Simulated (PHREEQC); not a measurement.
PHREEQC input (ion-association model, wateq4f.dat):

```
SOLUTION 1
  temp 25
  units mmol/kgw
  pH 7 charge
  Cl 75
  Ni 32
  K 11
END
```

Output (species under 1e-12 mol/kgw left out):

```
Initial solution 1.

-----------------------------Solution composition------------------------------

	Elements           Molality       Moles

	Cl                7.500e-02   7.500e-02
	K                 1.100e-02   1.100e-02
	Ni                3.200e-02   3.200e-02

----------------------------Description of solution----------------------------

                                       pH  =   5.896      Charge balance
                                       pe  =   4.000
                        Activity of water  =   0.998
                 Ionic strength (mol/kgw)  =   1.022e-01
                       Mass of water (kg)  =   1.000e+00
                 Total alkalinity (eq/kg)  =   3.761e-16
                       Temperature (°C)  =  25.00
                  Electrical balance (eq)  =   2.808e-14
 Percent error, 100*(Cat-|An|)/(Cat+|An|)  =   0.00
                               Iterations  =   5
                                  Total H  = 1.110124e+02
                                  Total O  = 5.550622e+01

----------------------------Distribution of species----------------------------

                                               Log       Log       Log    mole V
   Species          Molality    Activity  Molality  Activity     Gamma  cm³/mol

   H+              1.542e-06   1.271e-06    -5.812    -5.896    -0.084      0.00
   OH-             1.034e-08   7.861e-09    -7.985    -8.105    -0.119     (0)
   H2O             5.551e+01   9.980e-01     1.744    -0.001     0.000     18.07
Cl            7.500e-02
   Cl-             7.244e-02   5.525e-02    -1.140    -1.258    -0.118     (0)
   NiCl+           1.959e-03   1.528e-03    -2.708    -2.816    -0.108     (0)
   NiCl2           2.993e-04   3.064e-04    -3.524    -3.514     0.010     (0)
K             1.100e-02
   K+              1.100e-02   8.389e-03    -1.959    -2.076    -0.118     (0)
Ni            3.200e-02
   Ni+2            2.974e-02   1.101e-02    -1.527    -1.958    -0.432     (0)
   NiCl+           1.959e-03   1.528e-03    -2.708    -2.816    -0.108     (0)
   NiCl2           2.993e-04   3.064e-04    -3.524    -3.514     0.010     (0)
   NiOH+           1.530e-06   1.193e-06    -5.815    -5.923    -0.108     (0)
   Ni(OH)2         6.630e-10   6.788e-10    -9.178    -9.168     0.010     (0)

------------------------------Saturation indices-------------------------------

  Phase               SI** log IAP   log K(298 K,   1 atm)

  Bunsenite        -2.62      9.83   12.45  NiO
  H2(g)           -19.79    -22.94   -3.15  H2
  H2O(g)           -1.51     -0.00    1.51  H2O
  Ni(OH)2          -0.97      9.83   10.80  Ni(OH)2
  O2(g)           -43.61    -46.50   -2.89  O2

**For a gas, SI = log10(fugacity). Fugacity = pressure * phi / 1 atm.
  For ideal gases, phi = 1.
```

No solid was allowed to form. Rows of some solids may be left out of the saturation table. The pe isn't typed and stays at its default of 4, so the indices of metals, sulfur and redox gases mean little.
